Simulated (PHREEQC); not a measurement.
Part of a PHREEQC output (ion-association model, wateq4f.dat) (species under 1e-09 mol/kgw left out):

```
Initial solution 1.

-----------------------------Solution composition------------------------------

	Elements           Molality       Moles

	Br                7.200e-05   7.200e-05
	K                 7.600e-04   7.600e-04
	Mg                3.600e-05   3.600e-05
	S(6)              3.800e-04   3.800e-04

----------------------------Description of solution----------------------------

                                       pH  =   7.176      Charge balance
                                       pe  =   4.000
                        Activity of water  =   1.000
                 Ionic strength (mol/kgw)  =   1.238e-03
                       Mass of water (kg)  =   1.000e+00
                 Total alkalinity (eq/kg)  =   3.470e-20
                       Temperature (°C)  =  15.00
                  Electrical balance (eq)  =  -4.770e-18
 Percent error, 100*(Cat-|An|)/(Cat+|An|)  =  -0.00
                               Iterations  =   4
                                  Total H  = 1.110124e+02
                                  Total O  = 5.550774e+01

----------------------------Distribution of species----------------------------

                                               Log       Log       Log    mole V
   Species          Molality    Activity  Molality  Activity     Gamma  cm³/mol

   OH-             7.029e-08   6.760e-08    -7.153    -7.170    -0.017     (0)
   H+              6.918e-08   6.668e-08    -7.160    -7.176    -0.016      0.00
   H2O             5.551e+01   1.000e+00     1.744    -0.000     0.000     18.03
Br            7.200e-05
   Br-             7.200e-05   6.926e-05    -4.143    -4.160    -0.017     (0)
K             7.600e-04
   K+              7.586e-04   7.295e-04    -3.120    -3.137    -0.017     (0)
   KSO4-           1.437e-06   1.383e-06    -5.843    -5.859    -0.017     (0)
Mg            3.600e-05
   Mg+2            3.429e-05   2.945e-05    -4.465    -4.531    -0.066     (0)
   MgSO4           1.708e-06   1.709e-06    -5.768    -5.767     0.000     (0)
S(6)          3.800e-04
   SO4-2           3.769e-04   3.231e-04    -3.424    -3.491    -0.067     (0)
   MgSO4           1.708e-06   1.709e-06    -5.768    -5.767     0.000     (0)
   KSO4-           1.437e-06   1.383e-06    -5.843    -5.859    -0.017     (0)
   HSO4-           1.767e-09   1.700e-09    -8.753    -8.770    -0.017     (0)

------------------------------Saturation indices-------------------------------

  Phase               SI** log IAP   log K(288 K,   1 atm)

  Brucite          -7.71      9.82   17.53  Mg(OH)2
  Epsomite         -5.81     -8.02   -2.21  MgSO4:7H2O
  H2(g)           -22.35    -25.46   -3.11  H2
  H2O(g)           -1.78     -0.00    1.78  H2O
  O2(g)           -41.99    -44.80   -2.81  O2

**For a gas, SI = log10(fugacity). Fugacity = pressure * phi / 1 atm.
  For ideal gases, phi = 1.
```

Task: What share of the Mg does its main species hold, and what mean charge does dissolved Mg carry?

Result: Mg+2 holds 95 % of the Mg; over all its species the charge per Mg is 1.91.

Precipitation was switched off in this run. Species that the database lacks are ignored. Rows of some solids may be left out of the saturation table. The pe isn't typed and stays at its default of 4, so the indices of metals, sulfur and redox gases mean little. Solids whose constants lack an enthalpy keep their 25 °C log K in the table.
